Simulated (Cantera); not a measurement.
A closed system holds: 1 mol CH3SiH3, a varied amount of C2H4, 730 mol H2, 0.26 mol C3H8, at 13300 Pa.

Equilibrium computed with Cantera from the NASA thermochemical tables; the gas is ideal and each condensed phase is pure. Candidate condensed phases: C, C6H6, C7H8, C8H18, Si, SiC; 87 gas species. The feed counts by its element totals alone. Rates play no part.

Stable condensed phases, one row left out:

```
T in K \ n(C2H4) in mol
         0.08 0.12 0.18 0.26 0.39 0.58 0.86  1.3
   2498     A    A    A    A    A    A    A    A
   2448     A    A    A    A    A    A    A    A
   2398     A    A    A    A    A    A    A    A
   2348     A    A    A    A    A    A    A    A
   2298     A    A    A    A    A    A    A    A
   2248     B    B    B    B    B    B    B    B
   2198     B    B    B    B    B    B    B    B
   2148     B    B    B    B    B    B    B    C
   2098     B    B    B    B    B    B    C    C
   1998     B    B    C    C    C    C    C    C
   1948     C    C    C    C    C    C    C    C
   1898     C    C    C    C    C    C    C    C
```

A: gas only; B: SiC; C: C + SiC.

Q: Give the row for 2048 K.

A: 0.08: SiC; 0.12: SiC; 0.18: SiC; 0.26: SiC; 0.39: C + SiC; 0.58: C + SiC; 0.86: C + SiC; 1.3: C + SiC.
